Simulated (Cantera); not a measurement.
Standard-state values (1 bar) from the NASA 1993 polynomials, evaluated with Cantera. Values are per mole of reaction as written; species without (g) are pure solids or liquids, kept so even where they would boil at 1 bar.

Ba + N2O(g) ⇌ 2 N(g) + BaO, with ΔH° = 315.7 kJ and ΔS° = 96.5 J/K at 300 K.

Task: How far is the shortcut ΔG° ≈ ΔH°(300 K) − T·ΔS°(300 K) from the full temperature-dependent value at 1175, 1225, 1275, 1325, 1375 K?

Result: 
```csv
T (K),shortcut (kJ),full (kJ),difference (kJ),difference in log10 K,condensed phases
1175,202.4,192.4,9.9,-0.44,"Ba(l), BaO(s)"
1225,197.5,187.1,10.4,-0.44,"Ba(l), BaO(s)"
1275,192.7,181.8,10.9,-0.45,"Ba(l), BaO(s)"
1325,187.9,176.5,11.4,-0.45,"Ba(l), BaO(s)"
1375,183.1,171.2,11.9,-0.45,"Ba(l), BaO(s)"
```
The shortcut ignores heat capacities and the phase changes listed.
